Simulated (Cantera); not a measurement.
Charge: 1 mol CCl₄, 0.35 mol H₂, equilibrated at 2323.15 K and 0.133 bar.

Equilibrium computed with Cantera from the NASA thermochemical tables; the gas is ideal and each condensed phase is pure. Candidate condensed phases: C, C₆H₆, C₇H₈, C₈H₁₈; 91 gas species. Kinetics and transport are ignored.

Base state: Cl 0.803, HCl 0.178, Cl₂ 0.0187, H 0.000142, C₂Cl₂ 7.18e-5, H₂ 2.26e-5 (mole fractions); condensed: C(graphite).

What changes in the equilibrium state with this change: pressure from 0.133 bar to 7.60 mbar?


| species | before | after |
|---|---|---|
| Cl | 0.803 | 0.824 |
| HCl | 0.178 | 0.172 |
| H | 0.000142 | 0.00234 |
| Cl₂ | 0.0187 | 0.00113 |
| C₂Cl₂ | 7.18e-5 | 4.32e-6 |
| H₂ | 2.26e-5 | 0.000350 |
| C(graphite), mol | 0.999 | 1.000 |
